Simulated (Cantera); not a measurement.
## Reactions in the system Fe-O-S

Standard-state values (1 bar) from the NASA 1993 polynomials, evaluated with Cantera. Values are per mole of reaction as written; species without (g) are pure solids or liquids, kept so even where they would boil at 1 bar.

4 O(g) + S + 2 FeSO4 = Fe2(SO4)3

```json
[
 {"T (K)": "548", "ΔH° (kJ)": "-1735.2", "ΔS° (J/K)": "-643.1", "ΔG° (kJ)": "-1382.8", "log10 K": "131.80"},
 {"T (K)": "598", "ΔH° (kJ)": "-1737.0", "ΔS° (J/K)": "-646.3", "ΔG° (kJ)": "-1350.5", "log10 K": "117.96"},
 {"T (K)": "648", "ΔH° (kJ)": "-1738.5", "ΔS° (J/K)": "-648.7", "ΔG° (kJ)": "-1318.1", "log10 K": "106.25"},
 {"T (K)": "698", "ΔH° (kJ)": "-1739.7", "ΔS° (J/K)": "-650.6", "ΔG° (kJ)": "-1285.7", "log10 K": "96.21"},
 {"T (K)": "748", "ΔH° (kJ)": "-1740.8", "ΔS° (J/K)": "-652.1", "ΔG° (kJ)": "-1253.1", "log10 K": "87.50"},
 {"T (K)": "798", "ΔH° (kJ)": "-1741.9", "ΔS° (J/K)": "-653.4", "ΔG° (kJ)": "-1220.5", "log10 K": "79.89"},
 {"T (K)": "848", "ΔH° (kJ)": "-1742.9", "ΔS° (J/K)": "-654.7", "ΔG° (kJ)": "-1187.7", "log10 K": "73.16"},
 {"T (K)": "898", "ΔH° (kJ)": "-1744.0", "ΔS° (J/K)": "-655.9", "ΔG° (kJ)": "-1155.0", "log10 K": "67.18"}
]
```

Fe + SO3(g) + O(g) = FeSO4

```csv
T (K),ΔH° (kJ),ΔS° (J/K),ΔG° (kJ),log10 K
548,-779.7,-318.2,-605.3,57.69
598,-778.8,-316.7,-589.4,51.48
648,-777.9,-315.3,-573.6,46.24
698,-777.0,-313.9,-557.9,41.75
748,-776.0,-312.5,-542.2,37.86
798,-775.1,-311.3,-526.6,34.47
848,-774.2,-310.2,-511.1,31.48
898,-773.4,-309.3,-495.6,28.83
```
